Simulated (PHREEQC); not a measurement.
Predominance of As at 25 °C: total As 0.0003 mol/kgw, C(4) 0.00061, in an inert sodium salt; pH is set by adding NaOH or an inert acid, and the ionic strength runs from 0.013 to 0.15 mol/kgw over the map. No CO2 enters from the air. The second axis is pe, inside the stability field of water, with full redox equilibrium; C(-4) is shut off. Solids allowed: Arsenolite, As_native. Others were left out.  Each point names the form that holds most of the As.

All values are PHREEQC results (ion-association model, wateq4f.dat), not measurements.

At pe = -11, how does the predominant form change with pH (grid from 12 to 13, step 1)?

As_native (solid) at pH 12; H2AsO3- at pH 13.

At pe = -7, how does the predominant form change with pH (grid from 8 to 13, step 1)?

As_native (solid) at pH 8 to 9; H2AsO3- at pH 10 to 11; AsO4-3 at pH 12 to 13.

Phases and species missing from the database can't appear, and slow reactions may keep a real system off this map.
